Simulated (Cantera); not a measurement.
An isothermal, constant-pressure homogeneous reactor starts with 1.42 % CH4, 94.6 % H2, 2.74 % CO2, 1.23 % N2, at 1675 K and 0.0987 atm.

Computed with Cantera and GRI-Mech 3.0 (53 species, 325 reactions).

x: mole fraction; the columns are a selection and need not sum to one.

```json
[
 {"t (s)": "2.00e-6", "x CH4": "0.0142", "x H2": "0.946", "x CO2": "0.0274", "x C2H6": "<1e-12", "x H2O2": "<1e-12"},
 {"t (s)": "1.03e-5", "x CH4": "0.0142", "x H2": "0.946", "x CO2": "0.0274", "x C2H6": "<1e-12", "x H2O2": "<1e-12"},
 {"t (s)": "5.28e-5", "x CH4": "0.0142", "x H2": "0.946", "x CO2": "0.0274", "x C2H6": "1.99e-12", "x H2O2": "<1e-12"},
 {"t (s)": "0.000271", "x CH4": "0.0142", "x H2": "0.946", "x CO2": "0.0274", "x C2H6": "1.84e-10", "x H2O2": "<1e-12"},
 {"t (s)": "0.00139", "x CH4": "0.0142", "x H2": "0.946", "x CO2": "0.0274", "x C2H6": "1.23e-8", "x H2O2": "<1e-12"},
 {"t (s)": "0.00717", "x CH4": "0.0141", "x H2": "0.945", "x CO2": "0.0265", "x C2H6": "2.59e-7", "x H2O2": "<1e-12"},
 {"t (s)": "0.0368", "x CH4": "0.0138", "x H2": "0.936", "x CO2": "(withheld)", "x C2H6": "(withheld)", "x H2O2": "<1e-12"},
 {"t (s)": "0.189", "x CH4": "0.0124", "x H2": "0.921", "x CO2": "0.00154", "x C2H6": "5.45e-7", "x H2O2": "<1e-12"},
 {"t (s)": "0.973", "x CH4": "(withheld)", "x H2": "0.922", "x CO2": "0.000239", "x C2H6": "(withheld)", "x H2O2": "<1e-12"},
 {"t (s)": "5.00", "x CH4": "0.00324", "x H2": "0.926", "x CO2": "0.000235", "x C2H6": "4.21e-8", "x H2O2": "<1e-12"}
]
```

Problem. Fill in the missing entries.

Solution. 
- 0.0368, x CO2: 0.0170
- 0.0368, x C2H6: 6.56e-7
- 0.973, x CH4: 0.00802
- 0.973, x C2H6: 2.36e-7
